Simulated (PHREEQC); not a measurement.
## Alkaline etch or developer: an equilibrium model

Make-up at 55 °C: 0.00096 mol/kgw LiOH, 0.00022 mol/kgw H4SiO4 and 6e-05 mol/kgw Na2CO3. Closed to the air; pH follows from the charge balance.

Equilibrium calculation in PHREEQC: ion-association model, phreeqc.dat.

Give the saturation index SI = log(IAP/K) of Chalcedony (SiO2), Quartz (SiO2), SiO2(a) (SiO2), before anything precipitates. Which could form?

Chalcedony -1.12; Quartz -0.77; SiO2(a) -1.86. All of them are undersaturated. (pH 10.03.)

Away from 25 °C the constants follow the database's enthalpies or fits; those with neither stay at their 25 °C values.

A positive SI says that a solid can form, not how fast.
